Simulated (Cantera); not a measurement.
Cantera with NASA thermochemical tables; ideal gases at 1 bar, condensed phases pure. Values are per mole of reaction as written; species without (g) are pure solids or liquids, kept so even where they would boil at 1 bar.

Question: Between 1548 and 1748 K, where is each reaction favourable under standard conditions?
- 3 Ba(OH)2 = 3 Ba + 2 O3(g) + 3 H2(g)

Answer: 
- 3 Ba(OH)2 = 3 Ba + 2 O3(g) + 3 H2(g): ΔG° is 2144 kJ at 1548 K and 2037 kJ at 1748 K; it stays positive (K < 1). ΔH° is 2962 kJ and ΔS° 529 J/K at 1748 K.
